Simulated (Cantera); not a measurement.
Input (Python, Cantera) and output of one run.

```python
import numpy as np
import cantera as ct

gas_names = """
    C CCL CCL2 CCL3 CCL4 CH CHCL CHCL3 CH2 CH2CL2 CH3 CH3CL CH4 C2 C2CL2 C2CL4 C2CL6 C2H C2HCL
    C2H2,acetylene C2H2,vinylidene C2H3,vinyl C2H4 C2H5 C2H6 C3 C3H3,propargyl C3H4,allene C3H4,propyne
    C3H4,cyclo- C3H5,allyl C3H6,propylene C3H6,cyclo- C3H7,n-propyl C3H7,i-propyl C3H8 C4 C4H2
    C4H4,1,3-cyclo- C4H6,butadiene C4H6,2-butyne C4H6,cyclo- C4H8,1-butene C4H8,cis2-buten
    C4H8,tr2-butene C4H8,isobutene C4H8,cyclo- C4H9,n-butyl C4H9,i-butyl C4H9,s-butyl C4H9,t-butyl
    C4H10,isobutane C4H10,n-butane C5 C5H6,1,3cyclo- C5H8,cyclo- C5H10,1-pentene C5H10,cyclo-
    C5H11,pentyl C5H11,t-pentyl C5H12,n-pentane C5H12,i-pentane CH3C(CH3)2CH3 C6H2 C6H5,phenyl C6H6
    C6H10,cyclo- C6H12,1-hexene C6H12,cyclo- C6H13,n-hexyl C7H7,benzyl C7H8 C7H14,1-heptene
    C7H15,n-heptyl C7H16,n-heptane C8H8,styrene C8H10,ethylbenz C8H16,1-octene C8H17,n-octyl
    C8H18,isooctane C8H18,n-octane C9H19,n-nonyl C10H8,naphthale C10H21,n-decyl C12H9,o-bipheny
    C12H10,bipheny CL CL2 H HCL H2 Si SiC SiC2 SiC4H12 SiCL SiCL2 SiCL3 SiCL4 SiH SiHCL3 SiH2 SiH2CL2
    SiH3 SiH3CL SiH4 Si2 Si2C Si3
""".split()
cond_names = """
    C(gr) C6H6(L) C7H8(L) C8H18(L),n-octa Si(cr) Si(L) SiC(b)
""".split()


def load(file, names, dense=False):
    # The tables refer to 1 bar. Condensed volumes are neglected.
    table = {s.name: s for s in ct.Species.list_from_file(file)}
    out = []
    for n in names:
        d = dict(table[n].input_data)
        d["thermo"] = dict(d["thermo"], **{"reference-pressure": 1e5})
        if dense:
            d["equation-of-state"] = {"model": "constant-volume", "density": "1e6 g/cm^3"}
        out.append(ct.Species.from_dict(d))
    return out


gas = ct.Solution(thermo="ideal-gas", species=load("nasa_gas.yaml", gas_names))
cond = {s.name: ct.Solution(thermo="fixed-stoichiometry", species=[s], name=s.name)
        for s in load("nasa_condensed.yaml", cond_names, dense=True)}
atoms = {
    'CH3Cl': {'C': 1, 'H': 3, 'CL': 1},
    'Si': {'Si': 1},
    'H2': {'H': 2},
}
top_T = {'C(gr)': 4500, 'SiC(b)': 3050}  # K; cautious upper limits of use, not melting points


def equilibrate(T, P, feed):
    n = {}
    for name, mol in feed.items():
        for a, k in atoms[name].items():
            n[a] = n.get(a, 0.0) + k * mol
    gas.TPX = T, P, n
    mass = sum(n.values()) * gas.mean_molecular_weight
    gas.equilibrate("TP")
    valid = [c for c in cond.values() if c.min_temp <= T <= top_T.get(c.name, c.max_temp)]
    mix = ct.Mixture([(gas, mass / gas.mean_molecular_weight)] + [(c, 0.0) for c in valid])
    mix.T, mix.P = T, P
    mix.equilibrate("TP", solver="vcs", rtol=1e-11, max_steps=5000)
    return mix


results = []
feed = {'CH3Cl': 1, 'Si': 1.8, 'H2': 18}  # mol
for P in [1, 4.2, 18, 75, 320, 1300, 5600, 24000, 100000]:
    for T in [1673, 1773, 1873, 1973, 2073, 2173, 2273, 2373, 2473, 2573, 2673, 2773, 2873, 2973]:
        mix = equilibrate(T, P, feed)
        results.append((T, P, feed, dict(zip(mix.species_names, mix.species_moles))))

for T, P, feed, n in results:
    print(f"{T:7g} {P:10.4g}  " + (" + ".join(c for c in cond_names if n.get(c, 0) > 1e-12) or "gas only"))
```

Output:

```
   1673          1  SiC(b)
   1773          1  SiC(b)
   1873          1  SiC(b)
   1973          1  C(gr)
   2073          1  C(gr)
   2173          1  C(gr)
   2273          1  C(gr)
   2373          1  gas only
   2473          1  gas only
   2573          1  gas only
   2673          1  gas only
   2773          1  gas only
   2873          1  gas only
   2973          1  gas only
   1673        4.2  Si(cr) + SiC(b)
   1773        4.2  SiC(b)
   1873        4.2  SiC(b)
   1973        4.2  C(gr) + SiC(b)
   2073        4.2  C(gr)
   2173        4.2  C(gr)
   2273        4.2  C(gr)
   2373        4.2  C(gr)
   2473        4.2  gas only
   2573        4.2  gas only
   2673        4.2  gas only
   2773        4.2  gas only
   2873        4.2  gas only
   2973        4.2  gas only
   1673         18  Si(cr) + SiC(b)
   1773         18  Si(L) + SiC(b)
   1873         18  SiC(b)
   1973         18  SiC(b)
   2073         18  C(gr) + SiC(b)
   2173         18  C(gr)
   2273         18  C(gr)
   2373         18  C(gr)
   2473         18  gas only
   2573         18  gas only
   2673         18  gas only
   2773         18  gas only
   2873         18  gas only
   2973         18  gas only
   1673         75  Si(cr) + SiC(b)
   1773         75  Si(L) + SiC(b)
   1873         75  Si(L) + SiC(b)
   1973         75  SiC(b)
   2073         75  SiC(b)
   2173         75  SiC(b)
   2273         75  C(gr)
   2373         75  C(gr)
   2473         75  C(gr)
   2573         75  gas only
   2673         75  gas only
   2773         75  gas only
   2873         75  gas only
   2973         75  gas only
   1673        320  Si(cr) + SiC(b)
   1773        320  Si(L) + SiC(b)
   1873        320  Si(L) + SiC(b)
   1973        320  Si(L) + SiC(b)
   2073        320  SiC(b)
   2173        320  SiC(b)
   2273        320  SiC(b)
   2373        320  C(gr)
   2473        320  gas only
   2573        320  gas only
   2673        320  gas only
   2773        320  gas only
   2873        320  gas only
   2973        320  gas only
   1673       1300  Si(cr) + SiC(b)
   1773       1300  Si(L) + SiC(b)
   1873       1300  Si(L) + SiC(b)
   1973       1300  Si(L) + SiC(b)
   2073       1300  Si(L) + SiC(b)
   2173       1300  Si(L) + SiC(b)
   2273       1300  SiC(b)
   2373       1300  SiC(b)
   2473       1300  gas only
   2573       1300  gas only
   2673       1300  gas only
   2773       1300  gas only
   2873       1300  gas only
   2973       1300  gas only
   1673       5600  Si(cr) + SiC(b)
   1773       5600  Si(L) + SiC(b)
   1873       5600  Si(L) + SiC(b)
   1973       5600  Si(L) + SiC(b)
   2073       5600  Si(L) + SiC(b)
   2173       5600  Si(L) + SiC(b)
   2273       5600  Si(L) + SiC(b)
   2373       5600  SiC(b)
   2473       5600  SiC(b)
   2573       5600  gas only
   2673       5600  gas only
   2773       5600  gas only
   2873       5600  gas only
   2973       5600  gas only
   1673    2.4e+04  Si(cr) + SiC(b)
   1773    2.4e+04  Si(L) + SiC(b)
   1873    2.4e+04  Si(L) + SiC(b)
   1973    2.4e+04  Si(L) + SiC(b)
   2073    2.4e+04  Si(L) + SiC(b)
   2173    2.4e+04  Si(L) + SiC(b)
   2273    2.4e+04  Si(L) + SiC(b)
   2373    2.4e+04  Si(L) + SiC(b)
   2473    2.4e+04  Si(L) + SiC(b)
   2573    2.4e+04  SiC(b)
   2673    2.4e+04  SiC(b)
   2773    2.4e+04  gas only
   2873    2.4e+04  gas only
   2973    2.4e+04  gas only
   1673      1e+05  Si(cr) + SiC(b)
   1773      1e+05  Si(L) + SiC(b)
   1873      1e+05  Si(L) + SiC(b)
   1973      1e+05  Si(L) + SiC(b)
   2073      1e+05  Si(L) + SiC(b)
   2173      1e+05  Si(L) + SiC(b)
   2273      1e+05  Si(L) + SiC(b)
   2373      1e+05  Si(L) + SiC(b)
   2473      1e+05  Si(L) + SiC(b)
   2573      1e+05  Si(L) + SiC(b)
   2673      1e+05  Si(L) + SiC(b)
   2773      1e+05  SiC(b)
   2873      1e+05  gas only
   2973      1e+05  gas only
```

Equilibrium computed with Cantera from the NASA thermochemical tables; the gas is ideal and each condensed phase is pure. Mutual solubility and eutectic melting of coexisting phases are not modelled. The tables' values for SiCl3 are old estimates.
